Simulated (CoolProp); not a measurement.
A single-stage vapour-compression cycle with the fluid: evaporating at 248.15 K (dew point), condensing at 269.15 K (bubble point), superheat 0 K, subcooling 5 K, compressor efficiency 0.6, no pressure losses. The same conditions are run with several fluids, on thermodynamics alone (safety and materials aside).

Model: reference Helmholtz-energy equation of state of each fluid (C2F6 (R116): Lemmon 2006; propylene: Lemmon 2013; R410A: Lemmon 2003; n-perfluorobutane: Gao 2022; CHF3 (R23): Penoncello 2003; R245fa: Akasaka 2015), in CoolProp. Blends and air are pseudo-pure fits.

```json
[
 {"fluid": "C2F6 (R116)", "cooling COP": "5.87", "pressure ratio": "1.85", "discharge temperature (K)": "274.1", "refrigerating effect (kJ/kg)": "68.5", "volumetric capacity (kJ/m³)": "5200"},
 {"fluid": "propylene", "cooling COP": "6.71", "pressure ratio": "2.03", "discharge temperature (K)": "290.5", "refrigerating effect (kJ/kg)": "375", "volumetric capacity (kJ/m³)": "2100"},
 {"fluid": "R410A", "cooling COP": "6.61", "pressure ratio": "2.14", "discharge temperature (K)": "295.0", "refrigerating effect (kJ/kg)": "225", "volumetric capacity (kJ/m³)": "2890"},
 {"fluid": "n-perfluorobutane", "cooling COP": "6.58", "pressure ratio": "2.59", "discharge temperature (K)": "269.1", "refrigerating effect (kJ/kg)": "87.5", "volumetric capacity (kJ/m³)": "374"},
 {"fluid": "CHF3 (R23)", "cooling COP": "6.13", "pressure ratio": "1.88", "discharge temperature (K)": "290.8", "refrigerating effect (kJ/kg)": "156", "volumetric capacity (kJ/m³)": "7950"},
 {"fluid": "R245fa", "cooling COP": "6.83", "pressure ratio": "2.99", "discharge temperature (K)": "285.1", "refrigerating effect (kJ/kg)": "197", "volumetric capacity (kJ/m³)": "192"}
]
```

The compression ends wet for: n-perfluorobutane.
